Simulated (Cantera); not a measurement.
Cantera run, input and output.

```python
import numpy as np
import cantera as ct

gas = ct.Solution("gri30.yaml")
gas.TPX = 773, 82000, {'C2H4': 1, 'O2': 3.06, 'N2': 11.5}
inlet = ct.Reservoir(gas, clone=True)
gas.equilibrate("HP")  # start burning
reactor = ct.IdealGasConstPressureReactor(gas, energy="on", clone=False)
exhaust = ct.Reservoir(gas, clone=True)
tau = [0.25, 0.066, 0.017, 0.0046, 0.0012, 0.00032, 8.4e-05, 2.2e-05, 5.9e-06][0]
for a, b in ((inlet, reactor), (reactor, exhaust)):
    ct.MassFlowController(a, b, mdot=lambda t: reactor.mass / tau)
net = ct.ReactorNet([reactor])
show = ['C2H4', 'O2', 'CH2', 'HCO', 'NO2', 'CH2CO']

rows = []
print(f"{'tau/s':>10s}{'T/K':>9s}" + "".join(f"{s:>11s}" for s in show))
for tau in [0.25, 0.066, 0.017, 0.0046, 0.0012, 0.00032, 8.4e-05, 2.2e-05, 5.9e-06]:
    net.initial_time = 0.0
    net.advance(30 * tau)
    before = gas.X
    net.advance(40 * tau)
    drift = np.max(np.abs(gas.X - before) / (gas.X + 1e-9))
    rows.append([gas.T, *gas[show].X, drift])
    print(f"{tau:10.3e}{gas.T:9.1f}" + "".join(f"{x:11.3e}" for x in gas[show].X))
```

Output:

```
     tau/s      T/K       C2H4         O2        CH2        HCO        NO2      CH2CO
 2.500e-01   2534.4  1.651e-07  1.783e-02  2.087e-08  1.772e-08  1.457e-06  4.404e-08
 6.600e-02   2529.4  6.109e-07  1.836e-02  7.700e-08  3.939e-08  1.303e-06  1.682e-07
 1.700e-02   2509.9  2.203e-06  1.993e-02  2.731e-07  1.254e-07  9.140e-07  6.711e-07
 4.600e-03   2450.5  6.863e-06  2.322e-02  7.946e-07  4.403e-07  3.995e-07  2.613e-06
 1.200e-03   2334.1  2.047e-05  2.789e-02  1.999e-06  1.621e-06  9.730e-08  9.924e-06
 3.200e-04   2206.4  6.470e-05  3.237e-02  5.021e-06  5.753e-06  2.542e-08  3.340e-05
 8.400e-05   2093.9  2.492e-04  3.846e-02  1.515e-05  2.156e-05  1.007e-08  1.206e-04
 2.200e-05   1925.8  1.698e-03  5.878e-02  6.231e-05  9.537e-05  4.845e-09  6.421e-04
 5.900e-06    773.0  6.427e-02  1.967e-01  3.192e-27  1.190e-21 -9.861e-20 -2.441e-16
```

Detailed kinetics in Cantera: GRI-Mech 3.0 (53 species, 325 reactions). GRI-Mech 3.0 was tuned for natural gas; its chemistry of ethylene as a main component is partial and can be far from experiment.
